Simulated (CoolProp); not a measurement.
The fluid at 306.41 K and 0.197 MPa (stagnation) flows isentropically through a choked orifice. The same conditions are run with several fluids, on thermodynamics alone (safety and materials aside).

The numbers come from the reference Helmholtz-energy equation of state of each fluid (c-C4F8 (RC318): Platzer 1990; CHF3 (R23): Penoncello 2003; isobutane: Bücker 2006; C3F8 (R218): Lemmon 2006) in CoolProp. The equations of Platzer and Polt are older, rougher fits.

**Question.** Rank c-C4F8 (RC318), CHF3 (R23), isobutane, C3F8 (R218) by throat to inlet pressure ratio, highest first.

**Answer.** c-C4F8 (RC318) (0.600), C3F8 (R218) (0.597), isobutane (0.590), CHF3 (R23) (0.564)

```csv
fluid,mass flux (kg/(m² s)),throat temperature (K)
c-C4F8 (RC318),1100,297.5
CHF3 (R23),673,278.5
isobutane,599,292.0
C3F8 (R218),1060,297.2
```
